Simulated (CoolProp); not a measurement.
A single-stage vapour-compression cycle with the fluid: evaporating at 326.15 K (dew point), condensing at 376.15 K (bubble point), superheat 10 K, subcooling 8 K, compressor efficiency 0.7, no pressure losses. The same conditions are run with several fluids, on thermodynamics alone (safety and materials aside).

Computed with CoolProp (reference Helmholtz-energy equation of state of each fluid (R1336mzz(E): Akasaka 2023; vinyl chloride: Thol 2022; R1233zd(E): Akasaka 2022; diethyl ether: Thol 2014; R365MFC: Lemmon 2016; water: Wagner 2002)).

| fluid | cooling COP | pressure ratio | discharge temperature (K) | refrigerating effect (kJ/kg) | volumetric capacity (kJ/m³) |
|---|---|---|---|---|---|
| R1336mzz(E) | 3.30 | 3.40 | 382.5 | 80.2 | 2540 |
| vinyl chloride | 3.75 | 2.90 | 415.0 | 234 | 4990 |
| R1233zd(E) | 3.75 | 3.47 | 388.1 | 130 | 2120 |
| diethyl ether | 3.81 | 3.74 | 381.3 | 253 | 1340 |
| R365MFC | 3.73 | 4.01 | 376.4 | 130 | 1150 |
| water | 3.75 | 7.88 | 638.5 | 2220 | 205 |
